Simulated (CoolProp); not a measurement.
Vapour-liquid equilibrium of R134a (1) + CF3OCH3 (HFE-143m) (2) at -11.25 °C; x and y are mole fractions of (1).

Model: multi-fluid Helmholtz-energy mixture model, Tillner-Roth 1994 and Akasaka 2012; pair parameters Bell 2016, in CoolProp.

```csv
x,"bubble pressure, mixture model (kPa)","bubble pressure, Raoult's law (kPa)","y, mixture model","y, Raoult's law"
0.05,170.6,169.8,0.059,0.056
0.2,175.5,173.2,0.226,0.220
0.35,179.6,176.5,0.381,0.379
0.5,183.1,179.8,0.528,0.531
0.65,186.0,183.1,0.670,0.678
0.8,188.4,186.5,0.811,0.819
0.95,190.3,189.8,0.953,0.956
```

The largest gap from Raoult's law is +1.8 % in bubble pressure, at x = 0.5. No azeotrope shows between x = 0.05 and 0.95.

Pair parameters are fitted to limited data, so mixtures are less certain than the pure fluids.
